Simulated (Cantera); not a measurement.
Charge: 1 mol Si3N4, 0.32 mol CO2, a varied amount of H2, 0.059 mol N2O, at 0.00100 bar.

These are equilibrium values from Cantera (NASA tables, ideal gas, pure condensed phases), not measurements of a reactor. Candidate condensed phases: C, C6H6, C7H8, C8H18, H2O, Si, SiC, SiO2, Si2N2O, Si3N4; 151 gas species. Mutual solubility and eutectic melting of coexisting phases are not modelled. Kinetics and transport are ignored.

### Question
What condenses at these points (T in K, n(H2) in mol): (1450, 400); (1950, 240); (1550, 49); (1950, 10); (1950, 49); (1050, 49); (950, 10)?

### Answer
| T (K) | n(H2) in mol | condensed phases | Si condensed (%) |
|---|---|---|---|
| 1450 | 400 | Si + SiC + Si2N2O | 87.0 |
| 1950 | 240 | gas only | 0.0 |
| 1550 | 49 | Si + SiC + Si2N2O | 83.7 |
| 1950 | 10 | Si + SiC | 69.7 |
| 1950 | 49 | Si + SiC | 34.1 |
| 1050 | 49 | C + SiC + Si2N2O + Si3N4 | 100.0 |
| 950 | 10 | C + Si2N2O + Si3N4 | 100.0 |
